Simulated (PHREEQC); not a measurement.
PHREEQC input (ion-association model, phreeqc.dat):

```
SOLUTION 1
  temp 45
  units mol/kgw
  pH 7 charge
  S(6) 0.07566
  Cu(2) 0.075
END
```

Output:

```
Initial solution 1.

-----------------------------Solution composition------------------------------

	Elements           Molality       Moles

	Cu(2)             7.500e-02   7.500e-02
	S(6)              7.566e-02   7.566e-02

----------------------------Description of solution----------------------------

                                       pH  =   3.450      Charge balance
                                       pe  =   4.000
    Specific Conductance (µS/cm,  45°C)  = 10342
                        Density (g/cm³)  =   1.00189
                               Volume (L)  =   1.01013
                        Activity of water  =   0.998
                 Ionic strength (mol/kgw)  =   1.571e-01
                       Mass of water (kg)  =   1.000e+00
                 Total alkalinity (eq/kg)  =  -1.320e-03
                       Temperature (°C)  =  45.00
                  Electrical balance (eq)  =  -2.659e-11
 Percent error, 100*(Cat-|An|)/(Cat+|An|)  =  -0.00
                               Iterations  =   8
                                  Total H  = 1.110138e+02
                                  Total O  = 5.580886e+01

----------------------------Distribution of species----------------------------

                                               Log       Log       Log    mole V
   Species          Molality    Activity  Molality  Activity     Gamma  cm³/mol

   H+              4.423e-04   3.545e-04    -3.354    -3.450    -0.096      0.00
   OH-             1.581e-10   1.136e-10    -9.801    -9.945    -0.144     -3.19
   H2O             5.551e+01   9.980e-01     1.744    -0.001     0.000     18.19
Cu(2)         7.500e-02
   Cu+2            3.922e-02   1.332e-02    -1.406    -1.875    -0.469    -26.04
   CuSO4           3.578e-02   3.709e-02    -1.446    -1.431     0.016     15.02
   Cu2(OH)2+2      1.254e-06   3.956e-07    -5.902    -6.403    -0.501     (0)
   CuOH+           5.146e-07   3.750e-07    -6.289    -6.426    -0.137     (0)
   Cu(OH)2         2.127e-09   2.206e-09    -8.672    -8.656     0.016     (0)
   Cu(OH)3-        4.993e-19   3.742e-19   -18.302   -18.427    -0.125     (0)
   Cu(OH)4-2       6.664e-28   2.102e-28   -27.176   -27.677    -0.501     (0)
H(0)          1.424e-18
   H2              7.120e-19   7.383e-19   -18.148   -18.132     0.016     28.59
O(0)          0.000e+00
   O2              0.000e+00   0.000e+00   -50.085   -50.069     0.016     31.67
S(6)          7.566e-02
   SO4-2           3.900e-02   1.198e-02    -1.409    -1.921    -0.513     17.63
   CuSO4           3.578e-02   3.709e-02    -1.446    -1.431     0.016     15.02
   HSO4-           8.807e-04   6.600e-04    -3.055    -3.180    -0.125     41.55

------------------------------Saturation indices-------------------------------

  Phase               SI** log IAP   log K(318 K,   1 atm)

  H2(g)           -15.00    -18.13   -3.13  H2
  H2O(g)           -1.03     -0.00    1.03  H2O
  O2(g)           -47.06    -50.07   -3.01  O2

**For a gas, SI = log10(fugacity). Fugacity = pressure * phi / 1 atm.
  For ideal gases, phi = 1.
```

No solid was allowed to form. At this temperature some constants are extrapolated from 25 °C, and those without enthalpy data are left unchanged. Rows of some solids may be left out of the saturation table. The pe isn't typed and stays at its default of 4, so the indices of metals, sulfur and redox gases mean little. Solids whose constants lack an enthalpy keep their 25 °C log K in the table.
